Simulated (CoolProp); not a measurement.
A single-stage vapour-compression cycle with the fluid: evaporating at 208.15 K (dew point), condensing at 269.15 K (bubble point), superheat 10 K, subcooling 5 K, compressor efficiency 0.9, no pressure losses. The same conditions are run with several fluids, on thermodynamics alone (safety and materials aside).

Values from CoolProp's reference Helmholtz-energy equation of state of each fluid (nitrous oxide: Lemmon 2006; C2F6 (R116): Lemmon 2006; ethylene: Smukala 2000; CH2F2 (R32): Tillner-Roth 1997; R1123: Akasaka 2020).

**Question.** Rank nitrous oxide, C2F6 (R116), ethylene, CH2F2 (R32), R1123 by cooling COP, highest first.

**Answer.** R1123 (2.35), CH2F2 (R32) (2.32), nitrous oxide (2.16), ethylene (1.93), C2F6 (R116) (1.89)

| fluid | pressure ratio | discharge temperature (K) | refrigerating effect (kJ/kg) | volumetric capacity (kJ/m³) |
|---|---|---|---|---|
| nitrous oxide | 8.17 | 365.4 | 250 | 2200 |
| C2F6 (R116) | 8.51 | 280.7 | 56.7 | 894 |
| ethylene | 5.96 | 334.7 | 265 | 2860 |
| CH2F2 (R32) | 14.6 | 385.0 | 313 | 447 |
| R1123 | 11.6 | 315.5 | 160 | 618 |
